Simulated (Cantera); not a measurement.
# Premixed flame

A freely propagating, adiabatic, planar premixed flame of 4.11 % C₂H₆, 20.1 % O₂, 75.8 % N₂, unburnt at 398 K and 101000 Pa; mixture-averaged transport, grid criteria slope 0.08 and curve 0.16, no radiation.

Cantera simulation using GRI-Mech 3.0 (53 species, 325 reactions); the numbers are that mechanism's predictions, not measurements. Burning velocities carry a grid error of a few per cent, more on coarse grids.

| z (mm) | T (K) | u (m/s) | x C₂H₆ | x O₂ | x H₂O₂ | x CO₂ | x H₂ | x C₂H₄ |
|---|---|---|---|---|---|---|---|---|
| -1.34 | 398 | 0.426 | 0.0411 | 0.201 | 1.65e-7 | 8.30e-7 | 0.000514 | 3.80e-7 |
| -0.892 | 401 | 0.429 | 0.0411 | 0.201 | 1.32e-6 | 9.10e-6 | 0.00124 | 4.04e-6 |
| -0.669 | 410 | 0.440 | 0.0409 | 0.200 | 6.17e-6 | 5.79e-5 | 0.00212 | 2.49e-5 |
| -0.446 | 474 | 0.511 | 0.0398 | 0.194 | 3.96e-5 | 0.000629 | 0.00379 | 0.000258 |
| -0.223 | 820 | 0.898 | 0.0291 | 0.164 | 0.000155 | 0.00626 | 0.00628 | 0.00232 |
| -0.112 | 1177 | 1.31 | 0.0137 | 0.130 | 0.000123 | 0.0152 | 0.00749 | 0.00391 |
| 0 | 1527 | 1.71 | 0.00108 | 0.0921 | 5.57e-6 | 0.0299 | 0.00715 | 0.00177 |
| 0.112 | 1665 | 1.86 | 2.93e-6 | 0.0727 | 6.12e-7 | 0.0453 | 0.00459 | 6.59e-5 |
| 0.223 | 1721 | 1.91 | <1e-8 | 0.0659 | 5.18e-7 | 0.0560 | 0.00347 | 1.01e-6 |
| 0.446 | 1793 | 1.98 | <1e-8 | 0.0609 | 3.80e-7 | 0.0667 | 0.00292 | <1e-8 |
| 0.892 | 1869 | 2.06 | <1e-8 | 0.0579 | 2.42e-7 | 0.0731 | 0.00207 | <1e-8 |
| 1.78 | 1928 | 2.11 | <1e-8 | 0.0564 | 1.44e-7 | 0.0766 | 0.00109 | <1e-8 |
| 3.57 | 1962 | 2.15 | <1e-8 | 0.0557 | 8.48e-8 | 0.0788 | 0.000468 | <1e-8 |
x: mole fraction of selected species; z is measured from the peak of heat release.

```yaml
laminar_burning_velocity: 42.6 cm/s
thermal_thickness: 0.446 mm
peak x(H₂O₂): 0.000164
peak x(H₂): 0.00773
peak x(C₂H₄): 0.00392
grid_points: 136
```
